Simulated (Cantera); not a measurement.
Equilibrium for silicon carbide growth: CH3SiCl3 + C3H8 + H2

Input: 1 mol CH3SiCl3, 0.0036 mol C3H8, a varied amount of H2, equilibrated at 1500 Pa.

Equilibrium computed with Cantera from the NASA thermochemical tables; the gas is ideal and each condensed phase is pure. Candidate condensed phases: C, C6H6, C7H8, C8H18, Si, SiC; 109 gas species. The feed counts by its element totals alone. The tables' values for SiCl3 are old estimates. Kinetics and transport are ignored.

Stable condensed phases:

```
T in K \ n(H2) in mol
         180 210 240 270 310 350 400 460 530 600 690 790
   2500    A   A   A   A   A   A   A   A   A   A   A   A
   2400    A   A   A   A   A   A   A   A   A   A   A   A
   2300    A   A   A   A   A   A   A   A   A   A   A   A
   2200    B   B   A   A   A   A   A   A   A   A   A   A
   2100    B   B   B   B   B   B   B   B   B   B   B   A
   2000    B   B   B   B   B   B   B   B   B   B   B   B
   1900    B   B   B   B   B   B   B   B   B   B   B   B
   1800    B   B   B   B   B   B   B   B   B   B   B   B
   1700    B   B   B   B   B   B   B   B   B   B   B   B
   1600    B   B   B   B   B   B   B   B   B   B   B   B
   1500    C   B   B   B   B   B   B   B   B   B   B   B
   1400    B   B   B   B   B   B   B   B   B   B   B   B
   1300    B   B   B   B   B   B   B   B   B   B   B   B
   1200    B   B   B   B   B   B   B   B   B   B   B   B
```

A: gas only; B: SiC; C: C + SiC.
